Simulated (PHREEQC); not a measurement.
PHREEQC input (ion-association model, wateq4f.dat):

```
SOLUTION_MASTER_SPECIES
  An  An-  0  An  62.0  # stands for a non-complexing anion
SOLUTION_SPECIES
  An- = An-
    -log_k 0
    -gamma 3.0 0
PHASES
  Fix_H+
    H+ = H+
    -log_k 0
SOLUTION 1
  temp 25
  units mmol/kgw
  pH 7 charge
  Cl 0.114
  Cu(2) 0.015
  B 0.037
  Cd 0.042
  Na 10
  An 10
END
SELECTED_OUTPUT 1
  -reset false
  -pH true
  -pe true
  -ionic_strength true
  -water true
  -totals B Cd Cl Cu Na Cu(1) Cu(2)
  -molalities Hfo_wOH Hfo_wOH2+ Hfo_wO- Hfo_sOH Hfo_sOH2+ Hfo_sO- Hfo_sOCd+ Hfo_wOCd+ Hfo_wH2BO3 Hfo_sOCu+
    Hfo_wOCu+
  -saturation_indices Cu(OH)2 Atacamite Cd(OH)2 CdOHCl Halite
USER_PUNCH 1
  -headings sigma psi
  10 PUNCH EDL("sigma", "Hfo"), EDL("psi", "Hfo")
PRINT
  -reset false
USE solution 1
SURFACE 1
  Hfo_wOH 0.00764045 600 3.4
  Hfo_sOH 0.000191011
EQUILIBRIUM_PHASES 1
  Fix_H+ -4 HAn 10
    -force_equality true
  O2(g) -0.68 10
END
# ... the last block is repeated for the other 12 points of pH, with NaOH or the acid as the point needs
```

Selected output (columns that matter, 13 of 13 rows; pH added in front):

```
pH	mu	B	Cd	Cl	Cu	Na	m_Hfo_wOH	si_Cu(OH)2	si_Atacamite	si_Cd(OH)2	si_CdOHCl	si_Halite	sigma	psi
4	0.012671	3.656e-05	4.1953e-05	0.000114	1.1011e-05	0.01	0.0028744	-5.7866	-9.6279	-10.229	-8.0939	-7.6259	0.22723	0.18186
4.67	0.011737	3.6347e-05	4.1328e-05	0.000114	2.3906e-06	0.01	0.0042942	-5.1042	-8.9314	-8.8894	-7.4223	-7.6226	0.14976	0.16245
5.33	0.011073	3.6213e-05	3.4437e-05	0.000114	2.0672e-07	0.01	0.0051976	-4.8438	-9.0691	-7.6438	-6.8354	-7.62	0.091204	0.13861
6	0.010572	3.6147e-05	1.0682e-05	0.000114	1.5591e-08	0.01	0.0056488	-4.6311	-9.3122	-6.8085	-6.6685	-7.6175	0.050989	0.11039
6.67	0.010277	3.6125e-05	8.8344e-07	0.000114	1.2752e-09	0.01	0.005811	-4.4947	-9.7085	-6.5488	-7.078	-7.6161	0.025948	0.078207
7.33	0.010119	3.6128e-05	5.1029e-08	0.000114	4.0707e-10	0.01	0.0058543	-4.4215	-10.222	-6.4665	-7.6552	-7.6155	0.01125	0.04357
8	0.010101	3.6167e-05	2.6251e-09	0.000114	3.9055e-10	0.010084	0.005861	-4.3727	-10.794	-6.4171	-8.2759	-7.6118	0.0015752	0.0068442
8.67	0.010205	3.6317e-05	1.3682e-10	0.000114	4.2949e-10	0.010283	0.0058518	-4.3267	-11.372	-6.3711	-8.9	-7.6037	-0.0073492	-0.030109
9.33	0.010367	3.6625e-05	8.5002e-12	0.000114	4.9835e-10	0.010575	0.0058151	-4.2616	-11.902	-6.306	-9.4953	-7.5922	-0.019684	-0.065464
10	0.010687	3.6882e-05	8.4748e-13	0.000114	6.4781e-10	0.011118	0.0056917	-4.1478	-12.345	-6.1922	-10.052	-7.5717	-0.040692	-0.098918
10.67	0.011478	3.6972e-05	3.2835e-13	0.000114	1.0225e-09	0.012283	0.0053357	-3.9506	-12.623	-5.995	-10.526	-7.5313	-0.076177	-0.12854
11.33	0.013986	3.6993e-05	4.927e-13	0.00011399	2.226e-09	0.015404	0.0044859	-3.6177	-12.621	-5.6621	-10.858	-7.4415	-0.13418	-0.15235
12	0.024283	3.6996e-05	2.2616e-12	0.00011399	1.0814e-08	0.026735	0.0026961	-2.9619	-11.994	-5.0061	-10.886	-7.2292	-0.23192	-0.16623
```

Species that the database lacks are ignored. The database's constant for dissolved Cu(OH)2 is higher than later reviews accept.
